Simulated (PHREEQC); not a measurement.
Predominance of Fe at 25 °C: total Fe 2e-07 mol/kgw, Cl 0.029, in an inert sodium salt; pH is set by adding NaOH or an inert acid, and the ionic strength runs from 0.088 to 0.22 mol/kgw over the map. No CO2 enters from the air. The second axis is log10 of total F in mol/kgw; Fe is present as Fe(3), under 0.21 atm of O2. Solids allowed: Hematite. Others were left out.  Each point names the form that holds most of the Fe.

All values are PHREEQC results (ion-association model, wateq4f.dat), not measurements.

### Question
At log total F = -2.6, how does the predominant form change with pH (grid from 1 to 9, step 0.67)?

### Answer
FeF+2 at pH 1; FeF2+ at pH 1.67 to 2.33; FeF3 (aq) at pH 3; Hematite (solid) at pH 3.67 to 9.

### Question
At log total F = -6.27, how does the predominant form change with pH (grid from 1 to 9, step 0.67)?

### Answer
Fe+3 at pH 1 to 1.67; Hematite (solid) at pH 2.33 to 9.

Phases and species missing from the database can't appear, and slow reactions may keep a real system off this map. Fluoro complexes past AlF4- and FeF3 are missing from the database.
